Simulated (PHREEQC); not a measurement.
PHREEQC input (Pitzer model, pitzer.dat):

```
SOLUTION 1
  temp 25
  units mol/kgw
  pH 7 charge
  S(6) 3.935
  Na 0.07
  Si 0.00011
END
```

Output (species under 1e-12 mol/kgw left out):

```
Initial solution 1.

-----------------------------Solution composition------------------------------

	Elements           Molality       Moles

	Na                7.000e-02   7.000e-02
	S(6)              3.935e+00   3.935e+00
	Si                1.100e-04   1.100e-04

----------------------------Description of solution----------------------------

                                       pH  =  -1.523      Charge balance
                                       pe  =   4.000
    Specific Conductance (µS/cm,  25°C)  = 629493
                        Density (g/cm³)  =   1.20052
                               Volume (L)  =   1.15575
                        Activity of water  =   0.786
                 Ionic strength (mol/kgw)  =   5.481e+00
                       Mass of water (kg)  =   1.000e+00
                 Total alkalinity (eq/kg)  =  -7.800e+00
                       Temperature (°C)  =  25.00
                  Electrical balance (eq)  =   3.193e-11
 Percent error, 100*(Cat-|An|)/(Cat+|An|)  =   0.00
                               Iterations  =  29
                         Gamma iterations  =   7
                      Osmotic coefficient  =   1.54325
                         Density of water  =   0.99704
                                  Total H  = 1.188129e+02
                                  Total O  = 7.124666e+01

----------------------------Distribution of species----------------------------

                                                    MacInnes  MacInnes
                                MacInnes       Log       Log       Log    mole V
   Species          Molality    Activity  Molality  Activity     Gamma  cm³/mol

   H+              4.638e+00   3.331e+01     0.666     1.523     0.856      0.00
   H2O             5.551e+01   7.864e-01     1.744    -0.104     0.000     18.07
Na            7.000e-02
   Na+             7.000e-02   1.915e-01    -1.155    -0.718     0.437      1.13
S(6)          3.935e+00
   HSO4-           3.162e+00   2.459e+00     0.500     0.391    -0.109     41.98
   SO4-2           7.731e-01   7.748e-04    -0.112    -3.111    -2.999     25.80
Si            1.100e-04
   H4SiO4          1.100e-04   9.722e-05    -3.959    -4.012    -0.054     52.08

------------------------------Saturation indices-------------------------------

  Phase               SI** log IAP   log K(298 K,   1 atm)

  Chalcedony       -0.25     -3.80   -3.55  SiO2
  H2O(g)           -1.61     -0.10    1.50  H2O
  Mirabilite       -4.35     -5.59   -1.24  Na2SO4:10H2O
  Quartz            0.18     -3.80   -3.98  SiO2
  SiO2(a)          -1.14     -3.80   -2.66  SiO2
  Thenardite       -4.25     -4.55   -0.30  Na2SO4

**For a gas, SI = log10(fugacity). Fugacity = pressure * phi / 1 atm.
  For ideal gases, phi = 1.
```

This is a speciation only: nothing precipitates in the calculation. In brines, pH and single-ion activities rest on the MacInnes convention. Rows of some solids may be left out of the saturation table. The pe isn't typed and stays at its default of 4, so the indices of metals, sulfur and redox gases mean little.
